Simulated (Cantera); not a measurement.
**Reactions in the system N-O-V**

Source: NASA polynomial tables (part measured, part estimated), evaluated in Cantera. Values are per mole of reaction as written; species without (g) are pure solids or liquids, kept so even where they would boil at 1 bar. VN, VO: taken at fixed stoichiometry.

NO₂(g) + 2 V₂O₃ ⇌ N(g) + 4 VO₂(g)

| T (K) | ΔH° (kJ) | ΔS° (J/K) | ΔG° (kJ) | log10 K |
|---|---|---|---|---|
| 950 | 1899.1 | 698.2 | 1235.8 | -67.95 |
| 1000 | 1894.9 | 693.9 | 1201.0 | -62.73 |
| 1050 | 1890.5 | 689.6 | 1166.4 | -58.03 |
| 1100 | 1886.1 | 685.5 | 1132.1 | -53.76 |
| 1150 | 1881.5 | 681.4 | 1097.9 | -49.87 |
| 1200 | 1876.8 | 677.4 | 1063.9 | -46.31 |
| 1250 | 1871.9 | 673.4 | 1030.2 | -43.05 |

4 N(g) + V₂O₅ ⇌ 2 N₂O(g) + V₂O₃

```csv
T (K),ΔH° (kJ),ΔS° (J/K),ΔG° (kJ),log10 K
950,-1477.5,-306.1,-1186.7,65.25
1000,-1478.8,-307.5,-1171.4,61.18
1050,-1480.1,-308.7,-1156.0,57.50
1100,-1481.2,-309.7,-1140.5,54.16
1150,-1482.2,-310.6,-1125.0,51.10
1200,-1483.0,-311.3,-1109.5,48.29
1250,-1483.8,-311.9,-1093.9,45.71
```

12 NO(g) + 2 VN ⇌ V₂O₅ + 7 N₂O(g)

| T (K) | ΔH° (kJ) | ΔS° (J/K) | ΔG° (kJ) | log10 K |
|---|---|---|---|---|
| 950 | -1556.1 | -838.4 | -759.6 | 41.76 |
| 1000 | -1553.0 | -835.2 | -717.7 | 37.49 |
| 1050 | -1549.9 | -832.2 | -676.1 | 33.63 |
| 1100 | -1546.8 | -829.4 | -634.5 | 30.13 |
| 1150 | -1543.8 | -826.6 | -593.1 | 26.94 |
| 1200 | -1540.7 | -824.1 | -551.8 | 24.02 |
| 1250 | -1537.7 | -821.6 | -510.7 | 21.34 |

N₂(g) + 4 VO ⇌ 2 VN + V₂O₄

```
T (K)  ΔH° (kJ)  ΔS° (J/K)  ΔG° (kJ)  log10 K
-----  --------  ---------  --------  -------
950      -127.5     -148.3      13.4    -0.74
1000     -127.8     -148.6      20.8    -1.09
1050     -128.1     -148.9      28.2    -1.40
1100     -128.6     -149.3      35.7    -1.70
1150     -129.0     -149.7      43.2    -1.96
1200     -129.6     -150.2      50.7    -2.21
1250     -130.2     -150.7      58.2    -2.43
```
